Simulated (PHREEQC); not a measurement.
0.26 g of hydrous ferric oxide (600 m²/g; 0.2 weak and 0.005 strong sites per Fe, Dzombak-Morel constants, diffuse double layer) in 1 kg of water with 0.005 mol/kgw of an inert sodium salt and 0.00092 mmol/kgw MnCl2, 0.003 mmol/kgw NaF and 0.37 mmol/kgw CdCl2, at 25 °C; the pH is set by adding NaOH or the inert anion's acid. The system is closed to oxygen. CO2 from the air is kept out. Precipitation was switched off in this run.

The numbers come from PHREEQC with the ion-association model, wateq4f.dat.

```tsv
pH	Mn sorbed (%)	F sorbed (%)	Cd sorbed (%)
3	0.0	95.9	0.0
3.67	0.0	96.8	0.0
4.33	0.0	___	0.0
5.67	0.4	73.5	2.6
6.33	1.0	46.2	5.4
7	5.5	21.8	19.1
7.67	___	___	47.7
8.33	___	3.4	68.9
9.67	60.8	0.2	81.5
10.33	___	0.0	___
11	93.5	0.0	80.6
```

Task: Complete the blanks.

Result: 
- 4.33, F sorbed (%): 94.9
- 7.67, Mn sorbed (%): 19.4
- 7.67, F sorbed (%): 9.9
- 8.33, Mn sorbed (%): 37.4
- 10.33, Mn sorbed (%): 77.2
- 10.33, Cd sorbed (%): 81.6

Along this series the solution becomes supersaturated in solids that the run did not let form, among them Cd(OH)2. The oxide is taken as insoluble; below pH 4 it would dissolve.
